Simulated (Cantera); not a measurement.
A freely propagating, adiabatic, planar premixed flame of C2H6 : O2 : N2 = 1 : 5.15 : 21.1 (molar parts), equivalence ratio 0.68, unburnt at 523 K and 1.20 bar; mixture-averaged transport, grid criteria slope 0.08 and curve 0.16, no radiation.

Cantera simulation using GRI-Mech 3.0 (53 species, 325 reactions); the numbers are that mechanism's predictions, not measurements. Burning velocities carry a grid error of a few per cent, more on coarse grids.

Predict: laminar burning velocity; thermal thickness; peak x(HCO); peak x(H2); peak x(C2H4); peak x(CH2CO).


```
Property                     Result
------------------------  ---------
laminar burning velocity  54.8 cm/s
thermal thickness          0.396 mm
peak x(HCO)                 2.43e-5
peak x(H2)                  0.00658
peak x(C2H4)                0.00387
peak x(CH2CO)              0.000664
```
